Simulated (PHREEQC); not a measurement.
A solution holds 0.037 mol/kgw MgCl2 and 3.7e-05 mol/kgw NaHCO3, at 25 °C. Closed to the air; pH follows from the charge balance.

The numbers come from PHREEQC with the Pitzer model, pitzer.dat.

Give the saturation index SI = log(IAP/K) of Brucite (Mg(OH)2), Magnesite (MgCO3), before anything precipitates. Which could form?

Brucite -3.98; Magnesite -1.46. All of them are undersaturated. (pH 7.49.)
